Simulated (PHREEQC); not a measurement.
Part of a PHREEQC output (ion-association model, wateq4f.dat) (species under 1e-09 mol/kgw left out):

```
Initial solution 1.

-----------------------------Solution composition------------------------------

	Elements           Molality       Moles

	K                 1.020e-02   1.020e-02
	P                 2.651e-01   2.651e-01

----------------------------Description of solution----------------------------

                                       pH  =   1.569      Charge balance
                                       pe  =   4.000
                        Activity of water  =   0.995
                 Ionic strength (mol/kgw)  =   4.200e-02
                       Mass of water (kg)  =   1.000e+00
                 Total alkalinity (eq/kg)  =  -2.549e-01
                       Temperature (°C)  =  73.00
                  Electrical balance (eq)  =  -1.740e-12
 Percent error, 100*(Cat-|An|)/(Cat+|An|)  =  -0.00
                               Iterations  =  12
                                  Total H  = 1.117975e+02
                                  Total O  = 5.656662e+01

----------------------------Distribution of species----------------------------

                                               Log       Log       Log    mole V
   Species          Molality    Activity  Molality  Activity     Gamma  cm³/mol

   H+              3.180e-02   2.700e-02    -1.498    -1.569    -0.071      0.00
   H2O             5.551e+01   9.948e-01     1.744    -0.002     0.000     18.46
K             1.020e-02
   K+              1.020e-02   8.251e-03    -1.991    -2.084    -0.092     (0)
   KHPO4-          1.959e-09   1.615e-09    -8.708    -8.792    -0.084     (0)
P             2.651e-01
   H3PO4           2.231e-01   2.253e-01    -0.651    -0.647     0.004     (0)
   H2PO4-          4.199e-02   3.462e-02    -1.377    -1.461    -0.084     (0)
   HPO4-2          2.208e-07   1.004e-07    -6.656    -6.998    -0.342     (0)
   KHPO4-          1.959e-09   1.615e-09    -8.708    -8.792    -0.084     (0)

------------------------------Saturation indices-------------------------------

  Phase               SI** log IAP   log K(346 K,   1 atm)

  H2(g)           -11.14    -14.47   -3.33  H2
  H2O(g)           -0.44     -0.00    0.44  H2O
  O2(g)           -47.01    -50.11   -3.09  O2

**For a gas, SI = log10(fugacity). Fugacity = pressure * phi / 1 atm.
  For ideal gases, phi = 1.
```

**Question.** What share of the P does its main species hold, and what mean charge does dissolved P carry?

**Answer.** H3PO4 holds 84 % of the P; over all its species the charge per P is -0.16.

This is a speciation only: nothing precipitates in the calculation. Species that the database lacks are ignored. H3PO4, which wateq4f.dat lacks, is added to it with the constant of phreeqc.dat. At this temperature some constants are extrapolated from 25 °C, and those without enthalpy data are left unchanged. Rows of some solids may be left out of the saturation table. The pe isn't typed and stays at its default of 4, so the indices of metals, sulfur and redox gases mean little. Solids whose constants lack an enthalpy keep their 25 °C log K in the table.
